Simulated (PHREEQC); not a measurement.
Sulfide liquor

Dissolve 0.013 mol/kgw NH4HS, 0.039 mol/kgw NaCl and 0.001 mol/kgw FeCl2 at 25 °C. Closed to the air; pH follows from the charge balance.

The numbers come from PHREEQC with the ion-association model, phreeqc.dat.

Give the saturation index SI = log(IAP/K) of Halite (NaCl), FeS(ppt) (FeS), Mackinawite (FeS), before anything precipitates. Which could form?

Halite -4.54; FeS(ppt) +1.80; Mackinawite +2.53. Supersaturated: FeS(ppt), Mackinawite. (pH 8.05.)
